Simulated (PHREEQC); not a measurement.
Acid mine or pickling water: an equilibrium model

Synthetic water in mg/L, 25 °C, pH 2.27, pe 12.5: Na 1250; K 207; Ca 99.8; Mg 204; Cl 1940; S(6) as SO4 3270; Fe(3) 63.1; Ba 2.75; Br 15.4; Cu(2) 16.6; Zn 36.1.

Valence states are taken as typed.

The numbers come from PHREEQC with the ion-association model, phreeqc.dat.

Precipitation was switched off in this run.

Question: Predict the ionic strength, charge-balance error.

Answer: ionic strength 0.122 mol/kgw; charge-balance error -13.5 %.

Question: In which forms is Mg present?

Answer: Mg+2 60 %, MgSO4 40 % of the Mg.

Examples of supersaturated solids here: Barite, Jarosite-K. Others may be too. Complexes and solids missing from the database can't appear.
